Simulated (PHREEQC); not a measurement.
Solution (20 °C): 0.037 mol ZnSO4 and 0.0014 mol CuCl2 per kg of water. Closed to the air; pH follows from the charge balance.

Equilibrium calculation in PHREEQC: ion-association model, wateq4f.dat.

Question: Give the saturation index SI = log(IAP/K) of Cu(OH)2 (Cu(OH)2), Zincite(c) (ZnO), before anything precipitates. Which could form?

Answer: Cu(OH)2 -1.33; Zincite(c) -2.54. All of them are undersaturated. (pH 5.46.)

A positive SI says that a solid can form, not how fast.
